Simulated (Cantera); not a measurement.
Source: NASA polynomial tables (part measured, part estimated), evaluated in Cantera. Values are per mole of reaction as written; species without (g) are pure solids or liquids, kept so even where they would boil at 1 bar. TiC, TiO: taken at fixed stoichiometry.

Q: Between 300 and 1425 K, where is each reaction favourable under standard conditions?
- 4 TiO + 3 CO(g) → Ti4O7 + 3 C
- TiC + 7 TiO2 → 2 Ti4O7 + C
- 6 TiO2 → 2 Ti3O5 + O2(g)

A: 
- 4 TiO + 3 CO(g) → Ti4O7 + 3 C: ΔG° is -747 kJ at 300 K and -181 kJ at 1425 K; it stays negative (K > 1). ΔH° is -898 kJ and ΔS° -503 J/K at 1425 K.
- TiC + 7 TiO2 → 2 Ti4O7 + C: ΔG° is -20 kJ at 300 K and -71 kJ at 1425 K; it stays negative (K > 1). ΔH° is 21 kJ and ΔS° 65 J/K at 1425 K.
- 6 TiO2 → 2 Ti3O5 + O2(g): ΔG° is 702 kJ at 300 K and 457 kJ at 1425 K; it stays positive (K < 1). ΔH° is 784 kJ and ΔS° 230 J/K at 1425 K.
